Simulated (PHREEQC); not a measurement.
NaOH is added in steps, without added water, to 1 kg of water holding 0.11 mol HF, 3.2e-05 mol H2SiF6, 0.049 mol HBF4 and 0.0084 mol H2SO4, at 25 °C. O2 is buffered at 0.21 atm. CO2 from the air is kept out. Nothing may precipitate in this run.

Base run: PHREEQC, ion-association model, phreeqc.dat. Each further column changes one thing. The table gives pH.

```
NaOH added (mol)   base  0.011 mol/kgw H3PO4 added  HBF4 left out  solids may form
----------------  -----  -------------------------  -------------  ---------------
0                  1.28                       1.27           1.77             1.28
0.039              1.63                       1.60           2.51             1.63
0.078              2.29                       2.17           3.18             2.29
0.0975             2.65                       2.50           3.55             2.65
0.1365             3.31                       3.13          11.84             3.31
0.1755             4.38                       3.98          12.54             4.38
0.2145             5.15                       5.00          12.79             5.15
0.2535             5.59                       5.46          12.94             5.59
0.2925             6.18                       5.94          13.05             6.18
0.312              6.81                       6.31          13.09             6.81
0.351              9.24                       8.31          13.17             9.24
0.39              12.07                      10.09          13.23            12.07
```

SiF6-2 is the database's only silicon fluoride. Real BF4- forms and hydrolyses slowly; the run takes it at equilibrium. Solids allowed in the column 'solids may form': SiO2(a).
